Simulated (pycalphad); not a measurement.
# Phase fractions of Ti-4.15Si-1.52Mn (at.%)

Source of the numbers: pycalphad with the COST 507 light-alloy database (1999); pressure 1 atm. The data set is of 1999 and partly superseded. Not assessed as a whole: an extrapolation from subsystems, which can miss ternary compounds. Phase fractions are per mole of atoms. Kinetics are ignored, which matters at the lower temperatures.

```tsv
T (°C)	liquid	bcc	SI3TI5	SITI3	hcp	ALPHA_TIMN
1607	1.000	-	-	-	-	-
1527	0.621	0.379	-	-	-	-
1447	0.333	0.667	-	-	-	-
1367	0.094	0.906	-	-	-	-
1247	-	1.000	-	-	-	-
1167	-	0.990	0.010	-	-	-
1087	-	0.952	-	0.048	-	-
1007	-	0.921	-	0.079	-	-
927	-	0.895	-	0.105	-	-
847	-	0.876	-	0.124	-	-
767	-	0.270	-	0.145	0.585	-
687	-	0.130	-	0.150	0.720	-
607	-	0.085	-	0.152	0.763	-
527	-	-	-	0.154	0.821	0.025
447	-	-	-	0.155	0.818	0.028
367	-	-	-	0.156	0.815	0.029
287	-	-	-	0.157	0.813	0.030
```

Database names, with the compositions (at.%) that they take in these runs: SI3TI5: Ti 64 Si 36; SITI3: Ti 75 Si 25; ALPHA_TIMN: Ti 50 Mn 50.
